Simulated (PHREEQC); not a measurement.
Part of a PHREEQC output (ion-association model, wateq4f.dat) (species under 1e-09 mol/kgw left out):

```
Initial solution 1.

-----------------------------Solution composition------------------------------

	Elements           Molality       Moles

	Cl                2.912e-01   2.912e-01
	Cu(2)             2.000e-04   2.000e-04
	Fe(2)             2.300e-03   2.300e-03
	Na                2.900e-01   2.900e-01
	S(6)              2.300e-03   2.300e-03

----------------------------Description of solution----------------------------

                                       pH  =   3.202      Charge balance
                                       pe  =   4.000
                        Activity of water  =   0.990
                 Ionic strength (mol/kgw)  =   2.987e-01
                       Mass of water (kg)  =   1.000e+00
                 Total alkalinity (eq/kg)  =  -8.400e-04
                       Temperature (°C)  =  26.00
                  Electrical balance (eq)  =   2.123e-13
 Percent error, 100*(Cat-|An|)/(Cat+|An|)  =   0.00
                               Iterations  =   8
                                  Total H  = 1.110133e+02
                                  Total O  = 5.551542e+01

----------------------------Distribution of species----------------------------

                                               Log       Log       Log    mole V
   Species          Molality    Activity  Molality  Activity     Gamma  cm³/mol

   H+              8.035e-04   6.284e-04    -3.095    -3.202    -0.107      0.00
   H2O             5.551e+01   9.900e-01     1.744    -0.004     0.000     18.07
Cl            2.912e-01
   Cl-             2.910e-01   1.981e-01    -0.536    -0.703    -0.167     (0)
   FeCl+           2.262e-04   1.612e-04    -3.645    -3.793    -0.147     (0)
   CuCl+           3.703e-05   2.547e-05    -4.431    -4.594    -0.162     (0)
   CuCl2           2.557e-06   2.739e-06    -5.592    -5.562     0.030     (0)
   CuCl3-          2.849e-09   1.960e-09    -8.545    -8.708    -0.162     (0)
Cu(2)         2.000e-04
   Cu+2            1.569e-04   4.549e-05    -3.804    -4.342    -0.538     (0)
   CuCl+           3.703e-05   2.547e-05    -4.431    -4.594    -0.162     (0)
   CuSO4           3.556e-06   3.809e-06    -5.449    -5.419     0.030     (0)
   CuCl2           2.557e-06   2.739e-06    -5.592    -5.562     0.030     (0)
   CuCl3-          2.849e-09   1.960e-09    -8.545    -8.708    -0.162     (0)
   CuOH+           1.042e-09   7.167e-10    -8.982    -9.145    -0.162     (0)
Fe(2)         2.300e-03
   Fe+2            2.033e-03   5.896e-04    -2.692    -3.229    -0.538     (0)
   FeCl+           2.262e-04   1.612e-04    -3.645    -3.793    -0.147     (0)
   FeSO4           4.059e-05   4.348e-05    -4.392    -4.362     0.030     (0)
   FeHSO4+         2.459e-07   1.803e-07    -6.609    -6.744    -0.135     (0)
Na            2.900e-01
   Na+             2.894e-01   2.096e-01    -0.538    -0.679    -0.140     (0)
   NaSO4-          5.967e-04   4.305e-04    -3.224    -3.366    -0.142     (0)
S(6)          2.300e-03
   SO4-2           1.623e-03   4.072e-04    -2.790    -3.390    -0.600     (0)
   NaSO4-          5.967e-04   4.305e-04    -3.224    -3.366    -0.142     (0)
   FeSO4           4.059e-05   4.348e-05    -4.392    -4.362     0.030     (0)
   HSO4-           3.629e-05   2.543e-05    -4.440    -4.595    -0.154     (0)
   CuSO4           3.556e-06   3.809e-06    -5.449    -5.419     0.030     (0)
   FeHSO4+         2.459e-07   1.803e-07    -6.609    -6.744    -0.135     (0)

------------------------------Saturation indices-------------------------------

  Phase               SI** log IAP   log K(299 K,   1 atm)

  Antlerite       -11.92     -3.63    8.29  Cu3(OH)4SO4
  Atacamite        -7.09      0.20    7.29  Cu2(OH)3Cl
  Brochantite     -16.91     -1.57   15.34  Cu4(OH)6SO4
  Chalcanthite     -5.12     -7.75   -2.64  CuSO4:5H2O
  Cu(OH)2          -6.55      2.05    8.60  Cu(OH)2
  CuOCuSO4        -17.12     -5.68   11.44  CuO:CuSO4
  CuSO4           -10.70     -7.73    2.97  CuSO4
  H2(g)           -14.40    -17.56   -3.15  H2
  H2O(g)           -1.49     -0.00    1.48  H2O
  Halite           -2.97     -1.38    1.58  NaCl
  Langite         -18.27     -1.58   16.69  Cu4(OH)6SO4:H2O
  Melanothallite   -9.45     -5.75    3.70  CuCl2
  Melanterite      -4.45     -6.65   -2.20  FeSO4:7H2O
  Mirabilite       -3.72     -4.79   -1.07  Na2SO4:10H2O
  O2(g)           -54.05    -56.95   -2.90  O2
  Tenorite         -5.53      2.06    7.58  CuO
  Thenardite       -4.57     -4.75   -0.18  Na2SO4

**For a gas, SI = log10(fugacity). Fugacity = pressure * phi / 1 atm.
  For ideal gases, phi = 1.
```

Task: What share of the Fe does its main species hold, and what mean charge does dissolved Fe carry?

Result: Fe+2 holds 88 % of the Fe; over all its species the charge per Fe is 1.87.

This is a speciation only: nothing precipitates in the calculation. Rows of some solids may be left out of the saturation table. The pe isn't typed and stays at its default of 4, so the indices of metals, sulfur and redox gases mean little.
